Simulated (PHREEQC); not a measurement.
Predominance of Mn at 25 °C: total Mn 3e-05 mol/kgw, in an inert sodium salt; pH is set by adding NaOH or an inert acid, and the ionic strength runs from 0.10 to 0.63 mol/kgw over the map. No CO2 enters from the air. The second axis is log10 of total C(4) in mol/kgw; Mn is present as Mn(2), closed to oxygen. Solids allowed: Rhodochrosite, Pyrochroite. Others were left out.  Each point names the form that holds most of the Mn.

Model: ion-association model, wateq4f.dat, run in PHREEQC.

Question: Which form predominates at each of these points? (1) pH 13, log total C(4) -4.75; (2) pH 7.94, log total C(4) -4.75; (3) pH 5.69, log total C(4) -4.33; (4) pH 7.94, log total C(4) -1; (5) pH 9.06, log total C(4) -3.08; (6) pH 11.88, log total C(4) -6.

Answer: (1) Pyrochroite (solid); (2) Mn+2; (3) Mn+2; (4) Rhodochrosite (solid); (5) Rhodochrosite (solid); (6) Pyrochroite (solid).

Phases and species missing from the database can't appear, and slow reactions may keep a real system off this map.
